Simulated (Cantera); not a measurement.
An isothermal, constant-pressure homogeneous reactor starts with 2.49 % C₂H₄, 1.82 % O₂, 95.7 % N₂, equivalence ratio 4.1, at 1175 K and 1130 Torr.

Cantera simulation using GRI-Mech 3.0 (53 species, 325 reactions); the numbers are that mechanism's predictions, not measurements. GRI-Mech 3.0 was tuned for natural gas; its chemistry of ethylene as a main component is partial and can be far from experiment. GRI-Mech 3.0 stops at C3 and has no aromatics, soot or wall deposition, so with more carbon than oxygen in the feed, carbon stays in small species such as C2H2 where larger ones or solid carbon would form. The temperature is held fixed by assumption; the heat of reaction is taken as removed at once.

Predict: x(C₂H₄) at 60.0 s; x(CO) at 60.0 s; x(H₂) at 60.0 s.


```json
{
  "x(C₂H₄) at 60.0 s": "0.00313 (gas-phase equilibrium 0.000147)",
  "x(CO) at 60.0 s": "0.0220 (gas-phase equilibrium 0.0351)",
  "x(H₂) at 60.0 s": "0.0165 (gas-phase equilibrium 0.0297)"
}
```
